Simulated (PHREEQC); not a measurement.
Dissolve 3 mmol/kgw MgCl2, 6.6 mmol/kgw NaHCO3 and 0.013 mmol/kgw H4SiO4 at 20 °C. Closed to the air; pH follows from the charge balance.

Equilibrium calculation in PHREEQC: ion-association model, wateq4f.dat.

**Question.** Give the saturation index SI = log(IAP/K) of Magnesite (MgCO3), SiO2(a) (SiO2), Chalcedony (SiO2), Nahcolite (NaHCO3), before anything precipitates. Which could form?

**Answer.** Magnesite +0.69; SiO2(a) -2.14; Chalcedony -1.28; Nahcolite -3.90. Supersaturated: Magnesite. (pH 8.12.)

A positive SI says that a solid can form, not how fast.
